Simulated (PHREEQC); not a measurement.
Predominance of Cu at 25 °C: total Cu 2e-05 mol/kgw, in an inert sodium salt; pH is set by adding NaOH or an inert acid, and the ionic strength runs from 0.0011 to 0.14 mol/kgw over the map. No CO2 enters from the air. The second axis is pe, inside the stability field of water, with full redox equilibrium. Only these solids could form: Tenorite, CuMetal, Cuprite.  Each point names the form that holds most of the Cu.

Model: ion-association model, wateq4f.dat, run in PHREEQC.

Problem. At pe = 2, how does the predominant form change with pH (grid from 1 to 13, step 1)?

Solution. CuMetal (solid) at pH 1 to 5; Cuprite (solid) at pH 6 to 9; Tenorite (solid) at pH 10 to 13.

Problem. At pe = 13, how does the predominant form change with pH (grid from 1 to 7, step 1)?

Solution. Cu+2 at pH 1 to 6; Tenorite (solid) at pH 7.

Phases and species missing from the database can't appear, and slow reactions may keep a real system off this map.
